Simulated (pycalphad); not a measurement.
**Effect of Si content in V-Si**

All values are pycalphad results on the COST 507 light-alloy database (1999) (1 atm), not direct measurements. The database dates from 1999; later assessments differ in places, in temperatures and in the compounds included. Amounts are mole fractions of atoms. Diffusion is slow at the low end, where real alloys seldom reach equilibrium.

| alloy | liquidus (K) | first solid | solidus (K) | phases at 850 K |
|---|---|---|---|---|
| V-17.65Si (at.%) | 2164 | SIV3 | 2081 | SIV3 0.76, BCC_A2 0.24 |
| V-35.3Si (at.%) | … | … | … | … |
| V-70.6Si (at.%) | 1944 | SI2V | 1675 | SI2V 0.88, DIAMOND_A4 0.12 |

**Question.** Complete the blanks.

**Answer.** 
- V-35.3Si (at.%), liquidus (K): 2279
- V-35.3Si (at.%), first solid: SI3V5
- V-35.3Si (at.%), solidus (K): 2191
- V-35.3Si (at.%), phases at 850 K: SI3V5 0.82, SIV3 0.18

Database names, with the compositions (at.%) that they take in these runs: SIV3: V 75-80 Si 20-25; SI3V5: V 62 Si 37; SI2V: Si 67 V 33. BCC_A2 is bcc; DIAMOND_A4 is diamond (Si).
